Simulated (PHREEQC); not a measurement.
PHREEQC input (Pitzer model, pitzer.dat):

```
SOLUTION 1
  temp 65
  units mol/kgw
  pH 7 charge
  K 1.847
  Cl 0.047
END
```

Output (species under 1e-10 mol/kgw left out):

```
Initial solution 1.

-----------------------------Solution composition------------------------------

	Elements           Molality       Moles

	Cl                4.700e-02   4.700e-02
	K                 1.847e+00   1.847e+00

----------------------------Description of solution----------------------------

                                       pH  =  13.168      Charge balance
                                       pe  =   4.000
    Specific Conductance (µS/cm,  65°C)  = 529916
                        Density (g/cm³)  =   1.06142
                               Volume (L)  =   1.04059
                        Activity of water  =   0.931
                 Ionic strength (mol/kgw)  =   1.847e+00
                       Mass of water (kg)  =   1.000e+00
                 Total alkalinity (eq/kg)  =   1.800e+00
                       Temperature (°C)  =  65.00
                  Electrical balance (eq)  =  -1.385e-09
 Percent error, 100*(Cat-|An|)/(Cat+|An|)  =  -0.00
                               Iterations  =  17
                         Gamma iterations  =   4
                      Osmotic coefficient  =   1.06728
                         Density of water  =   0.98054
                                  Total H  = 1.128124e+02
                                  Total O  = 5.730622e+01

----------------------------Distribution of species----------------------------

                                                    MacInnes  MacInnes
                                MacInnes       Log       Log       Log    mole V
   Species          Molality    Activity  Molality  Activity     Gamma  cm³/mol

   OH-             1.800e+00   1.722e+00     0.255     0.236    -0.019     -0.23
   H2O             5.551e+01   9.314e-01     1.744    -0.031     0.000     18.37
Cl            4.700e-02
   Cl-             4.700e-02   2.724e-02    -1.328    -1.565    -0.237     19.49
K             1.847e+00
   K+              1.847e+00   1.176e+00     0.266     0.070    -0.196     10.96

------------------------------Saturation indices-------------------------------

  Phase               SI** log IAP   log K(338 K,   1 atm)

  H2O(g)           -0.64     -0.03    0.61  H2O
  Sylvite          -2.70     -1.49    1.20  KCl

**For a gas, SI = log10(fugacity). Fugacity = pressure * phi / 1 atm.
  For ideal gases, phi = 1.
```

Precipitation was switched off in this run. In brines, pH and single-ion activities rest on the MacInnes convention. At this temperature some constants are extrapolated from 25 °C, and those without enthalpy data are left unchanged. Rows of some solids may be left out of the saturation table. The pe isn't typed and stays at its default of 4, so the indices of metals, sulfur and redox gases mean little. Solids whose constants lack an enthalpy keep their 25 °C log K in the table.
